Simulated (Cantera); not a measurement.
What does this Cantera script print?

```python
import numpy as np
import cantera as ct

gas_names = [...]  # 118 gases of nasa_gas.yaml made of C, Cl, F, H
cond_names = """
    C(gr) C6H6(L) C7H8(L) C8H18(L),n-octa
""".split()


# ... load() reads the species with a 1 bar reference pressure and builds the phases ...
atoms = {
    'c-C4F8': {'C': 4, 'F': 8},
    'CH4': {'C': 1, 'H': 4},
    'HCl': {'H': 1, 'CL': 1},
}
top_T = {'C(gr)': 4500}  # K; cautious upper limits of use, not melting points


# ... equilibrate(T, P, feed) seeds the gas with the atoms and calls Mixture.equilibrate('TP', solver="vcs", rtol=1e-11, max_steps=5000) ...
results = []
feed = {'c-C4F8': 1, 'CH4': 0.14, 'HCl': 0.002}  # mol
P = 100000  # Pa
for T in [2050, 2200, 2350, 2500, 2650, 2800, 2950]:
    mix = equilibrate(T, P, feed)
    results.append((T, P, feed, dict(zip(mix.species_names, mix.species_moles))))
    x = sorted(zip(gas.X, gas.species_names), reverse=True)
    print(f"T = {T:g} K  P = {P:g} Pa  gas = {mix.phase_moles(0):.4g} mol")
    print("   x: " + "  ".join(f"{s} {v:.3e}" for v, s in x if v > 0.0001))
    print("   condensed (mol): " + ("  ".join(f"{mix.phase(i).name} {mix.phase_moles(i):.4g}"
          for i in range(1, mix.n_phases) if mix.phase_moles(i) > 1e-12) or "none"))
```

It prints:

```
T = 2050 K  P = 100000 Pa  gas = 2.446 mol
   x: CF4 7.501e-01  HF 2.297e-01  CF2 1.446e-02  CF3 3.253e-03  F 1.674e-03  CL 6.735e-04
   condensed (mol): C(gr) 2.262
T = 2200 K  P = 100000 Pa  gas = 2.492 mol
   x: CF4 7.176e-01  HF 2.255e-01  CF2 4.237e-02  CF3 7.718e-03  F 5.886e-03  CL 7.187e-04
   condensed (mol): C(gr) 2.226
T = 2350 K  P = 100000 Pa  gas = 2.604 mol
   x: CF4 6.459e-01  HF 2.158e-01  CF2 1.042e-01  F 1.734e-02  CF3 1.556e-02  CL 7.190e-04  CF 3.459e-04
   condensed (mol): C(gr) 2.145
T = 2500 K  P = 100000 Pa  gas = 2.843 mol
   x: CF4 5.159e-01  CF2 2.147e-01  HF 1.977e-01  F 4.345e-02  CF3 2.607e-02  CF 1.419e-03  CL 6.756e-04
   condensed (mol): C(gr) 1.984
T = 2650 K  P = 100000 Pa  gas = 3.285 mol
   x: CF2 3.613e-01  CF4 3.350e-01  HF 1.710e-01  F 9.257e-02  CF3 3.455e-02  CF 4.664e-03  CL 5.937e-04  C2F4 1.177e-04
   condensed (mol): C(gr) 1.722
T = 2800 K  P = 100000 Pa  gas = 3.934 mol
   x: CF2 4.820e-01  F 1.668e-01  CF4 1.610e-01  HF 1.428e-01  CF3 3.418e-02  CF 1.234e-02  CL 5.004e-04  C2F2 1.472e-04  C2F4 1.105e-04
   condensed (mol): C(gr) 1.425
T = 2950 K  P = 100000 Pa  gas = 4.62 mol
   x: CF2 5.122e-01  F 2.568e-01  HF 1.216e-01  CF4 5.640e-02  CF 2.673e-02  CF3 2.521e-02  CL 4.283e-04  C2F2 2.487e-04  C3 1.814e-04
   condensed (mol): C(gr) 1.267
```

Cantera equilibrium calculation (NASA polynomials, part measured and part estimated; ideal gas, pure solids and liquids). The feed counts by its element totals alone. The tables' values for C2F4 are old estimates; treat these amounts as uncertain. Gases not in the tables: C2F6 and larger saturated fluorocarbons.
